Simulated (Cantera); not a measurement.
Input (Python, Cantera):

```python
import numpy as np
import cantera as ct

gas = ct.Solution("gri30.yaml")
gas.TPX = 1525, 1200000, {'C2H6': 0.0045, 'O2': 0.0075, 'N2': 1}
inlet = ct.Reservoir(gas, clone=True)

reactor = ct.IdealGasConstPressureReactor(gas, energy="off", clone=False)
exhaust = ct.Reservoir(gas, clone=True)
tau = [4.3, 2.4, 1.3, 0.69, 0.37, 0.2, 0.11, 0.059, 0.032, 0.017, 0.0094][0]
for a, b in ((inlet, reactor), (reactor, exhaust)):
    ct.MassFlowController(a, b, mdot=lambda t: reactor.mass / tau)
net = ct.ReactorNet([reactor])
show = ['C2H6', 'O2', 'HO2', 'HCO', 'CH3', 'CO']

rows = []
print(f"{'tau/s':>10s}{'T/K':>9s}" + "".join(f"{s:>11s}" for s in show))
for tau in [4.3, 2.4, 1.3, 0.69, 0.37, 0.2, 0.11, 0.059, 0.032, 0.017, 0.0094]:
    net.initial_time = 0.0
    net.advance(30 * tau)
    before = gas.X
    net.advance(40 * tau)
    drift = np.max(np.abs(gas.X - before) / (gas.X + 1e-9))
    rows.append([gas.T, *gas[show].X, drift])
    print(f"{tau:10.3e}{gas.T:9.1f}" + "".join(f"{x:11.3e}" for x in gas[show].X))
```

Result:

```
     tau/s      T/K       C2H6         O2        HO2        HCO        CH3         CO
 4.300e+00   1525.0  1.462e-06  3.310e-05  6.518e-09  4.897e-11  2.722e-06  4.123e-03
 2.400e+00   1525.0  2.371e-06  5.443e-05  1.109e-08  5.610e-11  3.446e-06  3.954e-03
 1.300e+00   1525.0  3.817e-06  8.702e-05  1.894e-08  7.230e-11  4.346e-06  3.877e-03
 6.900e-01   1525.0  6.016e-06  1.328e-04  3.225e-08  1.044e-10  5.422e-06  3.892e-03
 3.700e-01   1525.0  9.070e-06  1.897e-04  5.361e-08  1.618e-10  6.623e-06  3.975e-03
 2.000e-01   1525.0  1.315e-05  2.574e-04  8.751e-08  2.619e-10  7.945e-06  4.095e-03
 1.100e-01   1525.0  1.835e-05  3.345e-04  1.395e-07  4.310e-10  9.367e-06  4.221e-03
 5.900e-02   1525.0  2.535e-05  4.290e-04  2.240e-07  7.403e-10  1.102e-05  4.346e-03
 3.200e-02   1525.0  3.422e-05  5.397e-04  3.516e-07  1.280e-09  1.286e-05  4.449e-03
 1.700e-02   1525.0  4.619e-05  6.795e-04  5.496e-07  2.286e-09  1.510e-05  4.526e-03
 9.400e-03   1525.0  6.105e-05  8.429e-04  8.184e-07  3.982e-09  1.766e-05  4.564e-03
```

Computed with Cantera and GRI-Mech 3.0 (53 species, 325 reactions). The pressure lies above the range GRI-Mech 3.0 was tuned for (to about 10 atm).
